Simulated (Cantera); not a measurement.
Cantera with NASA thermochemical tables; ideal gases at 1 bar, condensed phases pure. Values are per mole of reaction as written; species without (g) are pure solids or liquids, kept so even where they would boil at 1 bar. VN, VO: taken at fixed stoichiometry.

2 NO(g) + VO2(g) → V + 2 NO2(g), with ΔH° = 118.5 kJ and ΔS° = -177.5 J/K at 300 K.

Q: How far is the shortcut ΔG° ≈ ΔH°(300 K) − T·ΔS°(300 K) from the full temperature-dependent value at 650, 850, 1050, 1250, 1450, 1650, 1850, 2050 K?

A: 
| T (K) | shortcut (kJ) | full (kJ) | difference (kJ) | difference in log10 K |
|---|---|---|---|---|
| 650 | 233.9 | 233.9 | -0.1 | 0.01 |
| 850 | 269.4 | 269.0 | 0.3 | -0.02 |
| 1050 | 304.9 | 303.7 | 1.2 | -0.06 |
| 1250 | 340.4 | 337.8 | 2.6 | -0.11 |
| 1450 | 375.9 | 371.4 | 4.4 | -0.16 |
| 1650 | 411.4 | 404.6 | 6.8 | -0.21 |
| 1850 | 446.9 | 437.2 | 9.7 | -0.27 |
| 2050 | 482.4 | 469.3 | 13.0 | -0.33 |
The shortcut ignores the heat-capacity change of the reaction.
